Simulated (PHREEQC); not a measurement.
Consider water at 25 °C with 0.033 mol/kgw NaOH and 0.013 mol/kgw CO2. Closed to the air; pH follows from the charge balance.

Equilibrium calculation in PHREEQC: ion-association model, wateq4f.dat.

Give the saturation index SI = log(IAP/K) of Nahcolite (NaHCO3), Natron (Na2CO3:10H2O), before anything precipitates. Which could form?

Nahcolite -4.80; Natron -4.19. All of them are undersaturated. (pH 11.78.)
